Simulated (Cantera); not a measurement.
Mixture: C2H4 : O2 : N2 = 1 : 5 : 18.8 (molar parts), at 2700 Torr, adiabatic and at constant pressure. Ignition delay is the time to a rise of 400 K.

Computed with Cantera and GRI-Mech 3.0 (53 species, 325 reactions). GRI-Mech 3.0 was tuned for natural gas; its chemistry of ethylene as a main component is partial and can be far from experiment.

Problem. At T0 = 1150 K, what is the delay, and which 5 reactions control it most (d ln τ / d ln k, from doubling and halving each rate constant)?

Solution. The delay is 2.19 ms.
```
reaction                     d ln τ / d ln k   faster rate
---------------------------  ---------------  ------------
C2H3 + O2 <=> CH2CHO + O               -1.77   shortens it
H + O2 <=> O + OH                      -1.76   shortens it
C2H3 + O2 <=> CH2O + HCO                1.65  lengthens it
C2H4 + H (+M) <=> C2H5 (+M)             0.84  lengthens it
H + O2 + N2 <=> HO2 + N2                0.66  lengthens it
```
